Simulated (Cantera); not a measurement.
Charge: 1 mol CH3OH, 0.12 mol NH3, 25 mol H2, at 2602 °C and 12.0 mbar.

Method: chemical equilibrium by Gibbs-energy minimisation in Cantera with the NASA 1993 tables (ideal gas, pure condensed phases). Candidate condensed phases: C, C6H6, C7H8, C8H18, H2O; 136 gas species. Kinetics and transport are ignored.

Base state: H 0.595, H2 0.379, CO 0.0249, N2 0.00149 (mole fractions); condensed: gas only.

Question: What changes in the equilibrium state with this change: NH3 from 0.12 to 0.039 mol?

Answer: 
| species | before | after |
|---|---|---|
| H | 0.595 | 0.595 |
| H2 | 0.379 | 0.379 |
| CO | 0.0249 | 0.0250 |
| N2 | 0.00149 | 0.000486 |

Question: What changes in the equilibrium state with this change: CH3OH replaced by C?

Answer: 
| species | before | after |
|---|---|---|
| H | 0.595 | 0.600 |
| H2 | 0.379 | 0.385 |
| C2H2 (acetylene) | 6.16e-9 | 0.00733 |
| CO | 0.0249 | 0 |
| C3 | <1e-9 | 0.00193 |
| C2H | 1.38e-9 | 0.00163 |
| C2 | <1e-9 | 0.000286 |

Question: What changes in the equilibrium state with this change: pressure from 12.0 mbar to 67.0 bar?

Answer: 
```csv
species,before,after
H2,0.379,0.950
CO,0.0249,0.0346
H,0.595,0.0126
CH4,<1e-9,0.000200
NH3,<1e-9,2.04e-5
CH3,2.45e-9,4.35e-5
C2H2 (acetylene),6.16e-9,5.53e-5
H2O,2.00e-6,0.000650
```
The ideal-gas law is rough above about 30 bar.
